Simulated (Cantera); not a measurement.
Source: NASA polynomial tables (part measured, part estimated), evaluated in Cantera. Values are per mole of reaction as written; species without (g) are pure solids or liquids, kept so even where they would boil at 1 bar.

Problem. Between 548 and 773 K, where is each reaction favourable under standard conditions?
- 2 NH₄Cl + 2 K(g) ⇌ 2 KCl(g) + N₂(g) + 8 H(g)

Solution. 
- 2 NH₄Cl + 2 K(g) ⇌ 2 KCl(g) + N₂(g) + 8 H(g): ΔG° is 1174 kJ at 548 K and 930 kJ at 773 K; it stays positive (K < 1). ΔH° is 1770 kJ and ΔS° 1087 J/K at 773 K.
